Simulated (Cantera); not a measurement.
Charge: 1 mol CH₃F, 1 mol HCl, held at 973.15 K and 3.40e-5 bar.

These are equilibrium values from Cantera (NASA tables, ideal gas, pure condensed phases), not measurements of a reactor. Candidate condensed phases: C, C₆H₆, C₇H₈, C₈H₁₈; 118 gas species. Rates play no part.

Base state: HCl 0.333, HF 0.333, H₂ 0.333 (mole fractions); condensed: C(graphite).

**Question.** What changes in the equilibrium state with this change: CH₃F replaced by CHF₃?

**Answer.** 
```json
[
 {"species": "HF", "before": "0.333", "after": "0.560"},
 {"species": "HCl", "before": "0.333", "after": "0.200"},
 {"species": "CF₄", "before": "<1e-9", "after": "0.144"},
 {"species": "H₂", "before": "0.333", "after": "<1e-9"},
 {"species": "Cl₂", "before": "<1e-9", "after": "0.0832"},
 {"species": "Cl", "before": "1.01e-7", "after": "0.0127"},
 {"species": "CClF₃", "before": "<1e-9", "after": "0.000939"},
 {"species": "C(graphite), mol", "before": "1.000", "after": "0.618"}
]
```
Gases not in the tables: C₂F₆ and larger saturated fluorocarbons.
